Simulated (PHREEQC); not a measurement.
PHREEQC input (ion-association model, phreeqc.dat):

```
SOLUTION 1
  temp 25
  units mol/kgw
  pH 7 charge
  Si 4.8e-06
  S(6) 0.036
  Fe(2) 0.036
END
```

Output (species under 1e-08 mol/kgw left out):

```
Initial solution 1.

-----------------------------Solution composition------------------------------

	Elements           Molality       Moles

	Fe(2)             3.600e-02   3.600e-02
	S(6)              3.600e-02   3.600e-02
	Si                4.800e-06   4.800e-06

----------------------------Description of solution----------------------------

                                       pH  =   5.905      Charge balance
                                       pe  =   4.000
    Specific Conductance (µS/cm,  25°C)  = 4216
                        Density (g/cm³)  =   1.00237
                               Volume (L)  =   1.00309
                        Activity of water  =   0.999
                 Ionic strength (mol/kgw)  =   8.885e-02
                       Mass of water (kg)  =   1.000e+00
                 Total alkalinity (eq/kg)  =  -8.632e-18
                       Temperature (°C)  =  25.00
                  Electrical balance (eq)  =   2.401e-15
 Percent error, 100*(Cat-|An|)/(Cat+|An|)  =   0.00
                               Iterations  =   6
                                  Total H  = 1.110125e+02
                                  Total O  = 5.565024e+01

----------------------------Distribution of species----------------------------

                                               Log       Log       Log    mole V
   Species          Molality    Activity  Molality  Activity     Gamma  cm³/mol

   H+              1.498e-06   1.244e-06    -5.824    -5.905    -0.081      0.00
   OH-             1.055e-08   8.129e-09    -7.977    -8.090    -0.113     -3.76
   H2O             5.551e+01   9.990e-01     1.744    -0.000     0.000     18.07
Fe(2)         3.600e-02
   Fe+2            2.221e-02   9.194e-03    -1.653    -2.036    -0.383    -21.49
   FeSO4           1.379e-02   1.407e-02    -1.861    -1.852     0.009     18.97
   FeOH+           2.954e-06   2.335e-06    -5.530    -5.632    -0.102     (0)
   FeHSO4+         1.460e-07   1.150e-07    -6.836    -6.939    -0.104     (0)
S(6)          3.600e-02
   SO4-2           2.221e-02   8.606e-03    -1.653    -2.065    -0.412     15.52
   FeSO4           1.379e-02   1.407e-02    -1.861    -1.852     0.009     18.97
   HSO4-           1.321e-06   1.041e-06    -5.879    -5.983    -0.104     40.52
   FeHSO4+         1.460e-07   1.150e-07    -6.836    -6.939    -0.104     (0)
Si            4.800e-06
   H4SiO4          4.799e-06   4.898e-06    -5.319    -5.310     0.009     52.08

------------------------------Saturation indices-------------------------------

  Phase               SI** log IAP   log K(298 K,   1 atm)

  Chalcedony       -1.76     -5.31   -3.55  SiO2
  H2(g)           -19.86    -22.96   -3.10  H2
  H2O(g)           -1.50     -0.00    1.50  H2O
  Melanterite      -1.90     -4.10   -2.21  FeSO4:7H2O
  O2(g)           -43.57    -46.46   -2.89  O2
  Quartz           -1.33     -5.31   -3.98  SiO2
  SiO2(a)          -2.60     -5.31   -2.71  SiO2

**For a gas, SI = log10(fugacity). Fugacity = pressure * phi / 1 atm.
  For ideal gases, phi = 1.
```

This is a speciation only: nothing precipitates in the calculation. Species that the database lacks are ignored. Rows of some solids may be left out of the saturation table. The pe isn't typed and stays at its default of 4, so the indices of metals, sulfur and redox gases mean little.
